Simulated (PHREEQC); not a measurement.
NaF is added in steps, without added water, to 1 kg of water holding 0.11 mol/kgw HF and 8.1e-05 mol/kgw H2SiF6, at 85 °C. Oxygen alone is held at its pressure in air (log pO2 = -0.68). The system is closed to CO2. Only these solids could form: SiO2(a).

Base run: PHREEQC, ion-association model, wateq4f.dat. Each further column changes one thing. The table gives pH.

```json
[
 {"NaF added (mol)": "0", "base": "2.27", "diluted 100-fold with water": "3.42", "temperature from 85 to 5 °C": "2.08", "temperature from 85 to 35 °C": "2.11", "no solid may form": "2.27"},
 {"NaF added (mol)": "0.0275", "base": "2.93", "diluted 100-fold with water": "5.05", "temperature from 85 to 5 °C": "2.56", "temperature from 85 to 35 °C": "2.64", "no solid may form": "2.93"},
 {"NaF added (mol)": "0.04125", "base": "3.10", "diluted 100-fold with water": "5.23", "temperature from 85 to 5 °C": "2.71", "temperature from 85 to 35 °C": "2.79", "no solid may form": "3.10"},
 {"NaF added (mol)": "0.06875", "base": "3.32", "diluted 100-fold with water": "5.47", "temperature from 85 to 5 °C": "2.90", "temperature from 85 to 35 °C": "3.00", "no solid may form": "3.32"},
 {"NaF added (mol)": "0.0825", "base": "3.41", "diluted 100-fold with water": "5.55", "temperature from 85 to 5 °C": "2.98", "temperature from 85 to 35 °C": "3.08", "no solid may form": "3.41"},
 {"NaF added (mol)": "0.11", "base": "3.55", "diluted 100-fold with water": "5.69", "temperature from 85 to 5 °C": "3.10", "temperature from 85 to 35 °C": "3.21", "no solid may form": "3.55"},
 {"NaF added (mol)": "0.1375", "base": "3.67", "diluted 100-fold with water": "5.81", "temperature from 85 to 5 °C": "3.19", "temperature from 85 to 35 °C": "3.32", "no solid may form": "3.67"},
 {"NaF added (mol)": "0.1512", "base": "3.72", "diluted 100-fold with water": "5.86", "temperature from 85 to 5 °C": "3.23", "temperature from 85 to 35 °C": "3.36", "no solid may form": "3.72"},
 {"NaF added (mol)": "0.1787", "base": "3.81", "diluted 100-fold with water": "5.95", "temperature from 85 to 5 °C": "3.31", "temperature from 85 to 35 °C": "3.45", "no solid may form": "3.81"},
 {"NaF added (mol)": "0.1925", "base": "3.85", "diluted 100-fold with water": "5.99", "temperature from 85 to 5 °C": "3.34", "temperature from 85 to 35 °C": "3.48", "no solid may form": "3.85"},
 {"NaF added (mol)": "0.22", "base": "3.92", "diluted 100-fold with water": "6.06", "temperature from 85 to 5 °C": "3.40", "temperature from 85 to 35 °C": "3.55", "no solid may form": "3.92"}
]
```

At this temperature some constants are extrapolated from 25 °C, and those without enthalpy data are left unchanged. SiF6-2 is the database's only silicon fluoride. wateq4f.dat counts part of the HF as a dimer, H2F2, which phreeqc.dat doesn't know; its constant is uncertain.
